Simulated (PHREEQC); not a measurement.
PHREEQC input (ion-association model, wateq4f.dat):

```
SOLUTION 1
  temp 25
  units mol/kgw
  pH 7 charge
  S(-2) 0.019
  Na 0.038
  Br 0.0086
  Sr 0.0043
END
```

Output (species under 1e-12 mol/kgw left out):

```
Initial solution 1.

-----------------------------Solution composition------------------------------

	Elements           Molality       Moles

	Br                8.600e-03   8.600e-03
	Na                3.800e-02   3.800e-02
	S(-2)             1.900e-02   1.900e-02
	Sr                4.300e-03   4.300e-03

----------------------------Description of solution----------------------------

                                       pH  =  12.081      Charge balance
                                       pe  =   4.000
                        Activity of water  =   0.999
                 Ionic strength (mol/kgw)  =   5.452e-02
                       Mass of water (kg)  =   1.000e+00
                 Total alkalinity (eq/kg)  =   3.800e-02
                       Temperature (°C)  =  25.00
                  Electrical balance (eq)  =  -2.080e-12
 Percent error, 100*(Cat-|An|)/(Cat+|An|)  =  -0.00
                               Iterations  =   8
                                  Total H  = 1.110426e+02
                                  Total O  = 5.552131e+01

----------------------------Distribution of species----------------------------

                                               Log       Log       Log    mole V
   Species          Molality    Activity  Molality  Activity     Gamma  cm³/mol

   OH-             1.495e-02   1.204e-02    -1.825    -1.919    -0.094     (0)
   H2O             5.551e+01   9.986e-01     1.744    -0.001     0.000     18.07
Br            8.600e-03
   Br-             8.600e-03   7.019e-03    -2.066    -2.154    -0.088     (0)
Na            3.800e-02
   Na+             3.800e-02   3.110e-02    -1.420    -1.507    -0.087     (0)
S(-2)         1.900e-02
   HS-             1.509e-02   1.216e-02    -1.821    -1.915    -0.094     (0)
   S-2             3.908e-03   1.769e-03    -2.408    -2.752    -0.344     (0)
   H2S             8.715e-08   8.825e-08    -7.060    -7.054     0.005     (0)
Sr            4.300e-03
   Sr+2            4.155e-03   1.931e-03    -2.381    -2.714    -0.333     (0)
   SrOH+           1.452e-04   1.191e-04    -3.838    -3.924    -0.086     (0)

------------------------------Saturation indices-------------------------------

  Phase               SI** log IAP   log K(298 K,   1 atm)

  H2(g)           -32.16    -35.31   -3.15  H2
  H2O(g)           -1.51     -0.00    1.51  H2O
  H2S(g)           -6.06     -7.05   -1.00  H2S
  O2(g)           -18.87    -21.76   -2.89  O2
  Sulfur           20.27      5.25  -15.03  S

**For a gas, SI = log10(fugacity). Fugacity = pressure * phi / 1 atm.
  For ideal gases, phi = 1.
```

No solid was allowed to form. With this much S-2 the pH rests on the database's HS-/S-2 constant; if that pK is higher, the solution is more alkaline. The database's pK near 12.9 for HS-/S-2 is now thought far too low, so its S-2 is overstated. The polysulfide entries of wateq4f.dat were taken out for this run. Rows of some solids may be left out of the saturation table. The pe isn't typed and stays at its default of 4, so the indices of metals, sulfur and redox gases mean little.
